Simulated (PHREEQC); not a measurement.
PHREEQC input (ion-association model, phreeqc.dat):

```
SOLUTION 1
  temp 25
  units mmol/kgw
  pH 7 charge
  Cl 0.35
  K 0.35
END
USE solution 1
INCREMENTAL_REACTIONS true
KINETICS 1
  Pyrite
    -m0 0.54
    -parms -0.5 0.67 0.5 -0.11
  -steps 2000 1170 1850 2940 4640 7400 11700 18500 29400 46400 74000 117000 185000 294000 464000 740000
  -cvode true
EQUILIBRIUM_PHASES 1
  Fe(OH)3(a) 0 0
  Sylvite 0 0
  Jarosite-K 0 0
  O2(g) -0.68 10
SELECTED_OUTPUT 1
  -reset false
  -pH true
  -pe true
  -ionic_strength true
  -water true
  -kinetic_reactants Pyrite
  -totals Cl Fe K S Fe(2) Fe(3) S(-2) S(6)
  -molalities H+ K+ Fe+2 Cl- SO4-2 OH- O2 HSO4- S-2 HS-
    H2S KSO4- FeOH+ Fe(OH)3- FeCl+ FeSO4 FeHSO4+ Fe(HS)2 Fe(HS)3- Fe+3
    FeOH+2 Fe(OH)2+ Fe(OH)3 Fe(OH)4- Fe(OH)2 Fe2(OH)2+4 Fe3(OH)4+5 FeCl+2 FeCl2+ FeCl3
    FeSO4+ FeHSO4+2 Fe(SO4)2-
  -equilibrium_phases Fe(OH)3(a) Sylvite Jarosite-K
  -saturation_indices Pyrite
PRINT
  -reset false
END
```

Selected output (columns that matter, 16 of 16 rows; time (s) added in front):

```
time (s)	pH	mu	Fe	K	S	m_H+	m_K+	m_SO4-2	m_OH-	Fe(OH)3(a)	Jarosite-K	si_Pyrite	k_Pyrite	dk_Pyrite
2000	6.1964	0.00035113	1.2979e-07	0.00035	3.7097e-07	6.4965e-07	0.00035	3.7012e-07	1.6254e-08	5.5692e-08	0	-243.44	0.54	-1.8549e-07
3170	6.0181	0.00035171	1.8496e-07	0.00035	5.6638e-07	9.795e-07	0.00035	5.6506e-07	1.0781e-08	9.8232e-08	0	-242.36	0.54	-9.7704e-08
5020	5.8381	0.00035259	2.6929e-07	0.00035	8.622e-07	1.4824e-06	0.00035	8.6014e-07	7.124e-09	1.618e-07	0	-241.27	0.54	-1.4791e-07
7960	5.6571	0.00035394	3.9835e-07	0.00035	1.312e-06	2.2489e-06	0.00035	1.3088e-06	4.6963e-09	2.5765e-07	0	-240.18	0.54	-2.2491e-07
12600	5.4769	0.00035597	5.9431e-07	0.00035	1.9911e-06	3.4057e-06	0.00035	1.986e-06	3.1014e-09	4.0124e-07	0	-239.1	0.54	-3.3955e-07
20000	5.2959	0.00035908	8.9529e-07	0.00035	3.0269e-06	5.1666e-06	0.00034999	3.0187e-06	2.0448e-09	6.1818e-07	0	-238.01	0.54	-5.1792e-07
31700	5.1161	0.00036379	1.3548e-06	0.00035	4.593e-06	7.8186e-06	0.00034999	4.5795e-06	1.3516e-09	9.4173e-07	0	-236.93	0.54	-7.8302e-07
50200	4.9372	0.00037092	2.0597e-06	0.00035	6.9624e-06	1.1807e-05	0.00034998	6.9395e-06	8.9541e-10	1.4215e-06	0	-235.86	0.54	-1.1847e-06
79600	4.7587	0.00038178	3.1535e-06	0.00035	1.0565e-05	1.7814e-05	0.00034998	1.0525e-05	5.9381e-10	2.129e-06	0	-234.78	0.53999	-1.8013e-06
126000	4.5822	0.00039825	4.8533e-06	0.00035	1.6004e-05	2.6757e-05	0.00034996	1.593e-05	3.9569e-10	3.1485e-06	0	-233.72	0.53999	-2.7193e-06
200000	4.4065	0.00042349	7.5552e-06	0.00035	2.4304e-05	4.0125e-05	0.00034995	2.4162e-05	2.6422e-10	4.5966e-06	0	-232.65	0.53999	-4.1499e-06
317000	4.234	0.00046198	1.1878e-05	0.00035	3.6869e-05	5.9752e-05	0.00034992	3.6588e-05	1.7778e-10	6.5567e-06	0	-231.61	0.53998	-6.2826e-06
502000	4.0656	0.00052078	1.8905e-05	0.00035	5.5884e-05	8.8159e-05	0.00034988	5.5306e-05	1.2084e-10	9.0377e-06	0	-230.58	0.53997	-9.5079e-06
796000	3.9327	0.00057173	2.3498e-05	0.00034367	7.2307e-05	0.00011986	0.00034352	7.133e-05	8.9091e-11	0	6.3276e-06	-229.91	0.53996	-1.4539e-05
1.26e+06	3.7496	0.00065732	2.2269e-05	0.00033592	0.00010088	0.00018304	0.00033571	9.8901e-05	5.8554e-11	0	1.4085e-05	-229.17	0.53994	-2.2042e-05
2e+06	3.5678	0.00078891	2.2044e-05	0.00032466	0.00014546	0.00027888	0.00032437	0.00014128	3.863e-11	0	2.5343e-05	-228.42	0.5399	-3.3552e-05
```
